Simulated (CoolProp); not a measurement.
A single-stage vapour-compression cycle with the fluid: evaporating at 271.15 K (dew point), condensing at 326.15 K (bubble point), superheat 10 K, subcooling 2 K, compressor efficiency 0.8, no pressure losses. The same conditions are run with several fluids, on thermodynamics alone (safety and materials aside).

Model: reference Helmholtz-energy equation of state of each fluid (propylene: Lemmon 2013; R143a: Lemmon and Jacobsen 2000; R1234ze(E): Thol 2016; R22: Kamei 1995; R141b: Lemmon 2006; n-perfluorobutane: Gao 2022), in CoolProp.

Q: Rank propylene, R143a, R1234ze(E), R22, R141b, n-perfluorobutane by cooling COP, highest first.

A: R141b (3.34), R22 (2.95), R1234ze(E) (2.92), propylene (2.85), R143a (2.55), n-perfluorobutane (2.29)

| fluid | pressure ratio | discharge temperature (K) | refrigerating effect (kJ/kg) | volumetric capacity (kJ/m³) |
|---|---|---|---|---|
| propylene | 3.98 | 355.3 | 255 | 2810 |
| R143a | 4.24 | 349.6 | 112 | 2700 |
| R1234ze(E) | 5.35 | 340.4 | 121 | 1260 |
| R22 | 4.46 | 371.1 | 147 | 2780 |
| R141b | 7.82 | 355.4 | 185 | 240 |
| n-perfluorobutane | 5.93 | 326.2 | 45.2 | 487 |

The compression ends wet for: n-perfluorobutane.
